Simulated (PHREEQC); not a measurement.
0.019 mol of Pyrite (FeS2) reacts with 1 kg of water holding 0.00072 mol/kgw NaHCO3 at 25 °C by the database's rate law, with log area 0.9 (m² per mol), exponents 0.67, 0.5 (O2) and -0.11 (H+). Oxygen is held at 0.21 atm. The system is closed to CO2. Only these solids could form: Hematite.

All values are PHREEQC results (ion-association model, phreeqc.dat), not measurements.

```
time (s)    pH  dissolved Fe (mol/kgw)  dissolved S (mol/kgw)  Hematite (mol)
--------  ----  ----------------------  ---------------------  --------------
500000    6.76                       0                9.87e-5         2.47e-5
1000000   6.33                1.30e-14               0.000182         4.54e-5
1500000   5.95                     [?]               0.000257         6.42e-5
2000000    [?]                8.87e-14               0.000324         8.09e-5
2500000   4.38                1.06e-12               0.000379         9.46e-5
3000000   3.92                3.83e-12               0.000423        0.000106
3500000   3.71                7.62e-12               0.000465        0.000116
4000000    [?]                1.25e-11               0.000504        0.000126
4500000   3.47                1.86e-11               0.000542        0.000136
5000000   3.39                2.59e-11               0.000580        0.000145
5500000   3.33                3.48e-11               0.000617        0.000154
6000000   3.27                     [?]               0.000653        0.000163
6500000   3.22                5.73e-11               0.000689        0.000172
7000000   3.18                     [?]               0.000724        0.000181
7500000   3.14                8.74e-11               0.000759        0.000190
8000000   3.11                1.06e-10               0.000793        0.000198
```

Question: Complete the blanks.

Answer: 
- 1500000, dissolved Fe (mol/kgw): 2.77e-14
- 2000000, pH: 5.41
- 4000000, pH: 3.57
- 6000000, dissolved Fe (mol/kgw): 4.52e-11
- 7000000, dissolved Fe (mol/kgw): 7.14e-11
